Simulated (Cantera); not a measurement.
A Cantera script and what it prints.

```python
import numpy as np
import cantera as ct

gas_names = """
    Electron C C+ C- CCL CCL2 CCL3 CCL4 CH CH+ CHCL CHCL3 CH2 CH2CL2 CH3 CH3CL CH4 C2 C2+ C2- C2CL2
    C2CL4 C2CL6 C2H C2HCL C2H2,acetylene C2H2,vinylidene C2H3,vinyl C2H4 C2H5 C2H6 C3 C3H3,propargyl
    C3H4,allene C3H4,propyne C3H4,cyclo- C3H5,allyl C3H6,propylene C3H6,cyclo- C3H7,n-propyl
    C3H7,i-propyl C3H8 C4 C4H2 C4H4,1,3-cyclo- C4H6,butadiene C4H6,2-butyne C4H6,cyclo- C4H8,1-butene
    C4H8,cis2-buten C4H8,tr2-butene C4H8,isobutene C4H8,cyclo- C4H9,n-butyl C4H9,i-butyl C4H9,s-butyl
    C4H9,t-butyl C4H10,isobutane C4H10,n-butane C5 C5H6,1,3cyclo- C5H8,cyclo- C5H10,1-pentene
    C5H10,cyclo- C5H11,pentyl C5H11,t-pentyl C5H12,n-pentane C5H12,i-pentane CH3C(CH3)2CH3 C6H2
    C6H5,phenyl C6H6 C6H10,cyclo- C6H12,1-hexene C6H12,cyclo- C6H13,n-hexyl C7H7,benzyl C7H8
    C7H14,1-heptene C7H15,n-heptyl C7H16,n-heptane C8H8,styrene C8H10,ethylbenz C8H16,1-octene
    C8H17,n-octyl C8H18,isooctane C8H18,n-octane C9H19,n-nonyl C10H8,naphthale C10H21,n-decyl
    C12H9,o-bipheny C12H10,bipheny CL CL+ CL- CL2 H H+ H- HCL H2 H2+ H2-
""".split()
cond_names = """
    C(gr) C6H6(L) C7H8(L) C8H18(L),n-octa
""".split()


def load(file, names, dense=False):
    # The tables refer to 1 bar. Condensed volumes are neglected.
    table = {s.name: s for s in ct.Species.list_from_file(file)}
    out = []
    for n in names:
        d = dict(table[n].input_data)
        d["thermo"] = dict(d["thermo"], **{"reference-pressure": 1e5})
        if dense:
            d["equation-of-state"] = {"model": "constant-volume", "density": "1e6 g/cm^3"}
        out.append(ct.Species.from_dict(d))
    return out


gas = ct.Solution(thermo="ideal-gas", species=load("nasa_gas.yaml", gas_names))
cond = {s.name: ct.Solution(thermo="fixed-stoichiometry", species=[s], name=s.name)
        for s in load("nasa_condensed.yaml", cond_names, dense=True)}
atoms = {
    'CCl4': {'C': 1, 'CL': 4},
    'H2': {'H': 2},
}
top_T = {'C(gr)': 4500}  # K; cautious upper limits of use, not melting points


def equilibrate(T, P, feed):
    n = {}
    for name, mol in feed.items():
        for a, k in atoms[name].items():
            n[a] = n.get(a, 0.0) + k * mol
    gas.TPX = T, P, n
    mass = sum(n.values()) * gas.mean_molecular_weight
    gas.equilibrate("TP")
    valid = [c for c in cond.values() if c.min_temp <= T <= top_T.get(c.name, c.max_temp)]
    mix = ct.Mixture([(gas, mass / gas.mean_molecular_weight)] + [(c, 0.0) for c in valid])
    mix.T, mix.P = T, P
    mix.equilibrate("TP", solver="vcs", rtol=1e-11, max_steps=5000)
    return mix


results = []
feed = {'CCl4': 1, 'H2': 0.49}  # mol
P = 84000  # Pa
for T in [2000, 2250, 2500, 2750, 3000, 3250, 3500, 3750, 4000, 4250, 4500, 4750, 5000]:
    mix = equilibrate(T, P, feed)
    results.append((T, P, feed, dict(zip(mix.species_names, mix.species_moles))))

top = {s: max(r[3][s] / sum(r[3][g] for g in gas_names) for r in results) for s in gas_names}
cols = sorted((s for s in top if top[s] > 0.0001), key=lambda s: -top[s])[:9]
seen = [c for c in cond_names if any(r[3].get(c, 0) > 1e-12 for r in results)]
print("log10 of partial pressures in bar; condensed amounts in mol")
print(f"{'T/K':>10s}" + "".join(f"{s[:9]:>10s}" for s in cols + seen))
for T, P, feed, n in results:
    ng = sum(n[g] for g in gas_names)
    print(f"{T:10.4g}" + "".join(f"{np.log10(max(n[s] / ng * P / 1e5, 1e-99)):10.3f}" for s in cols)
          + "".join(f"{n.get(c, 0):10.4g}" for c in seen))
```

It prints:

```
log10 of partial pressures in bar; condensed amounts in mol
       T/K        CL       HCL       CL2         H         C        C3        C2        H2       C2H     C(gr)
      2000    -0.454    -0.583    -0.644    -5.834   -10.517   -10.557   -11.630    -6.091   -10.676    0.9988
      2250    -0.283    -0.642    -1.042    -4.757    -8.439    -8.187    -9.242    -5.256    -8.634    0.9977
      2500    -0.225    -0.672    -1.518    -3.797    -6.779    -6.304    -7.339    -4.395    -6.907    0.9973
      2750    -0.207    -0.685    -1.969    -2.968    -5.423    -4.773    -5.787    -3.605    -5.454    0.9964
      3000    -0.200    -0.705    -2.362    -2.275    -4.295    -3.506    -4.499    -2.947    -4.246    0.9887
      3250    -0.196    -0.764    -2.697    -1.729    -3.342    -2.441    -3.413    -2.470    -3.267    0.9186
      3500    -0.205    -0.919    -3.010    -1.350    -2.527    -1.534    -2.485    -2.243    -2.520    0.3595
      3750    -0.211    -1.139    -3.278    -1.108    -2.031    -1.381    -2.102    -2.219    -2.381         0
      4000    -0.212    -1.400    -3.503    -0.969    -1.668    -1.460    -1.909    -2.344    -2.473         0
      4250    -0.218    -1.693    -3.713    -0.903    -1.373    -1.607    -1.790    -2.567    -2.662         0
      4500    -0.228    -1.990    -3.907    -0.876    -1.150    -1.857    -1.764    -2.830    -2.943         0
      4750    -0.238    -2.273    -4.082    -0.868    -1.005    -2.242    -1.849    -3.097    -3.317         0
      5000    -0.244    -2.531    -4.234    -0.865    -0.927    -2.745    -2.029    -3.348    -3.764         0
```

These are equilibrium values from Cantera (NASA tables, ideal gas, pure condensed phases), not measurements of a reactor. The tables' values for CCl are old estimates; treat these amounts as uncertain.
